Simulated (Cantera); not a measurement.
Feed: 1 mol C2H6, 0.0079 mol O2, 6.1 mol N2, held at 1 atm.

Equilibrium computed with Cantera from the NASA thermochemical tables; the gas is ideal and each condensed phase is pure. Candidate condensed phases: C, C6H6, C7H8, C8H18, H2O; 136 gas species. Equilibrium is a limit: real reactors are often held back by kinetics, nucleation or transport.

Question: What share of the C ends up in condensed phases as a function of T (K), at 1223, 1373, 1523, 1673, 1823, 1973, 2123, 2273, 2423, 2573?

Answer: 
```json
[
 {"T (K)": "1223", "C condensed (%)": "98.5", "as": "C(graphite)"},
 {"T (K)": "1373", "C condensed (%)": "98.9", "as": "C(graphite)"},
 {"T (K)": "1523", "C condensed (%)": "98.8", "as": "C(graphite)"},
 {"T (K)": "1673", "C condensed (%)": "98.4", "as": "C(graphite)"},
 {"T (K)": "1823", "C condensed (%)": "97.6", "as": "C(graphite)"},
 {"T (K)": "1973", "C condensed (%)": "96.0", "as": "C(graphite)"},
 {"T (K)": "2123", "C condensed (%)": "93.5", "as": "C(graphite)"},
 {"T (K)": "2273", "C condensed (%)": "89.5", "as": "C(graphite)"},
 {"T (K)": "2423", "C condensed (%)": "83.8", "as": "C(graphite)"},
 {"T (K)": "2573", "C condensed (%)": "76.1", "as": "C(graphite)"}
]
```
